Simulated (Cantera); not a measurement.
Input: 1 mol (CH3)2SiCl2, 0.047 mol CH4, 420 mol H2, 0.0047 mol C3H8.

Cantera equilibrium calculation (NASA polynomials, part measured and part estimated; ideal gas, pure solids and liquids). Candidate condensed phases: C, C6H6, C7H8, C8H18, Si, SiC; 109 gas species. The feed counts by its element totals alone. The tables' values for SiCl3 are old estimates. The numbers say what is thermodynamically allowed, not how fast it happens.

Problem. What condenses at these points (T in K, P in Pa): (2100, 100); (1200, 18000); (2200, 240); (2200, 1300); (1300, 3200)?

Solution. 
```csv
T (K),P in Pa,condensed phases,Si condensed (%)
2100,100,C,0.0
1200,18000,SiC,100.0
2200,240,gas only,0.0
2200,1300,gas only,0.0
1300,3200,C + SiC,100.0
```
